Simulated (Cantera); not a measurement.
**Stirred combustor or abatement burner**

A perfectly stirred reactor is fed with C2H6 : O2 : N2 = 1 : 2.92 : 11 (molar parts), equivalence ratio 1.2, at 0.247 atm; it is adiabatic with a 525 K inlet, and is followed from long to short residence time, starting on the burning branch (τ in s: 0.064, 0.019, 0.0058, 0.0017, 0.00053, 0.00016, 4.8e-05, 1.4e-05, 4.3e-06).

Computed with Cantera and GRI-Mech 3.0 (53 species, 325 reactions).

```
τ (s)    T (K)   x C2H6     x O2    x CO      x NO   x C2H4  x CH2CO    x HCO
-------  -----  -------  -------  ------  --------  -------  -------  -------
0.064     2222  7.46e-7  0.00325  0.0559  0.000714  7.93e-7  2.15e-7  1.89e-7
0.019     2167  2.31e-6  0.00500  0.0574  0.000469  1.91e-6  6.44e-7  5.60e-7
0.0058    2111  7.04e-6  0.00685  0.0588  0.000289  4.56e-6  1.87e-6  1.68e-6
0.0017    2064  2.36e-5  0.00895  0.0608  0.000191  1.30e-5  5.90e-6  5.50e-6
0.00053   2018  8.44e-5   0.0129  0.0653  0.000134  4.51e-5  2.03e-5  1.79e-5
0.00016    525   0.0670    0.196  <1e-12    <1e-12   <1e-12   <1e-12   <1e-12
4.8e-5     525   0.0670    0.196  <1e-12    <1e-12   <1e-12   <1e-12   <1e-12
1.4e-5     525   0.0670    0.196  <1e-12    <1e-12   <1e-12   <1e-12   <1e-12
4.3e-6     525   0.0670    0.196  <1e-12    <1e-12   <1e-12   <1e-12   <1e-12
```
x: mole fraction; the columns are a selection and need not sum to one.
